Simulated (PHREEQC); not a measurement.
PHREEQC input (ion-association model, wateq4f.dat):

```
SOLUTION 1
  temp 20
  units mmol/kgw
  pH 7 charge
  F 5.4
  N(-3) 4.2
  Si 0.0012
  S(6) 1.3
END
```

Output (species under 1e-10 mol/kgw left out):

```
Initial solution 1.

-----------------------------Solution composition------------------------------

	Elements           Molality       Moles

	F                 5.400e-03   5.400e-03
	N(-3)             4.200e-03   4.200e-03
	S(6)              1.300e-03   1.300e-03
	Si                1.200e-06   1.200e-06

----------------------------Description of solution----------------------------

                                       pH  =   3.070      Charge balance
                                       pe  =   4.000
                        Activity of water  =   1.000
                 Ionic strength (mol/kgw)  =   6.257e-03
                       Mass of water (kg)  =   1.000e+00
                 Total alkalinity (eq/kg)  =  -3.800e-03
                       Temperature (°C)  =  20.00
                  Electrical balance (eq)  =  -5.458e-17
 Percent error, 100*(Cat-|An|)/(Cat+|An|)  =  -0.00
                               Iterations  =  17
                                  Total H  = 1.110330e+02
                                  Total O  = 5.551142e+01

----------------------------Distribution of species----------------------------

                                               Log       Log       Log    mole V
   Species          Molality    Activity  Molality  Activity     Gamma  cm³/mol

   H+              9.163e-04   8.503e-04    -3.038    -3.070    -0.032      0.00
   H2O             5.551e+01   9.998e-01     1.744    -0.000     0.000     18.05
F             5.400e-03
   HF              2.737e-03   2.741e-03    -2.563    -2.562     0.001     (0)
   F-              2.557e-03   2.350e-03    -2.592    -2.629    -0.037     (0)
   HF2-            2.579e-05   2.370e-05    -4.589    -4.625    -0.037     (0)
   H2F2            2.337e-05   2.340e-05    -4.631    -4.631     0.001     (0)
   SiF6-2          1.196e-06   8.631e-07    -5.922    -6.064    -0.142     (0)
N(-3)         4.200e-03
   NH4+            4.154e-03   3.823e-03    -2.382    -2.418    -0.036     (0)
   NH4SO4-         4.568e-05   4.210e-05    -4.340    -4.376    -0.035     (0)
   NH3             1.788e-09   1.788e-09    -8.748    -8.748     0.000     (0)
S(6)          1.300e-03
   SO4-2           1.185e-03   8.549e-04    -2.926    -3.068    -0.142     (0)
   HSO4-           6.898e-05   6.352e-05    -4.161    -4.197    -0.036     (0)
   NH4SO4-         4.568e-05   4.210e-05    -4.340    -4.376    -0.035     (0)
Si            1.200e-06
   SiF6-2          1.196e-06   8.631e-07    -5.922    -6.064    -0.142     (0)
   H4SiO4          4.047e-09   4.053e-09    -8.393    -8.392     0.001     (0)

------------------------------Saturation indices-------------------------------

  Phase               SI** log IAP   log K(293 K,   1 atm)

  Chalcedony       -4.78     -8.39   -3.61  SiO2
  Cristobalite     -4.74     -8.39   -3.66  SiO2
  H2(g)           -14.14    -17.27   -3.13  H2
  H2O(g)           -1.64     -0.00    1.64  H2O
  NH3(g)          -10.62     -8.75    1.87  NH3
  O2(g)           -56.63    -59.48   -2.85  O2
  Quartz           -4.34     -8.39   -4.06  SiO2
  Silicagel        -5.32     -8.39   -3.07  SiO2
  SiO2(a)          -5.64     -8.39   -2.75  SiO2

**For a gas, SI = log10(fugacity). Fugacity = pressure * phi / 1 atm.
  For ideal gases, phi = 1.
```

Precipitation was switched off in this run. SiF6-2 is the database's only silicon fluoride. Rows of some solids may be left out of the saturation table. The pe isn't typed and stays at its default of 4, so the indices of metals, sulfur and redox gases mean little.
